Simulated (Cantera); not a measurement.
Input: 1 mol Ti(NMe2)4, 6.9 mol N2, 120 mol H2, at 1850 K and 100000 Pa.

Cantera equilibrium calculation (NASA polynomials, part measured and part estimated; ideal gas, pure solids and liquids). Candidate condensed phases: C, C6H6, C7H8, C8H18, Ti, TiC, TiN; 93 gas species. The feed counts by its element totals alone. TiC: taken at fixed stoichiometry. Kinetics and transport are ignored.

Base state: H2 0.934, N2 0.0622, HCN 0.00188, CH4 0.000572, H 0.000521, C2H2 (acetylene) 0.000244, HNC 7.94e-5 (mole fractions); condensed: C(graphite) + TiC(s).

Question: What changes in the equilibrium state with this change: 0.15 mol O2 added?

Answer: 
```csv
species,before,after
H2,0.934,0.933
N2,0.0622,0.0621
CO,0,0.00212
CH4,0.000572,0.000569
C2H2 (acetylene),0.000244,0.000244
"C(graphite), mol",6.57,6.27
"TiC(s), mol",1.00,1.00
```
Further candidate phases: H2O, TiO, TiO2, Ti2O3, Ti3O5, Ti4O7.
